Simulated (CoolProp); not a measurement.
The fluid at 264.45 K and 12.2 MPa (liquid) is heated at constant pressure to 365.7 K. The same conditions are run with several fluids, on thermodynamics alone (safety and materials aside).

Model: reference Helmholtz-energy equation of state of each fluid (1,2-dichloroethane: Thol 2015; R404A: Lemmon 2003; isobutane: Bücker 2006; R152A: Outcalt 1996; acetone: Lemmon 2006), in CoolProp. Blends and air are pseudo-pure fits.

```
fluid               heat (kJ/kg)    final phase  final density (kg/m³)
------------------  ------------  -------------  ---------------------
1,2-dichloroethane           132         liquid                   1160
R404A                        144  supercritical                    865
isobutane                    246         liquid                    496
R152A                        179         liquid                    774
acetone                      219         liquid                    723
```
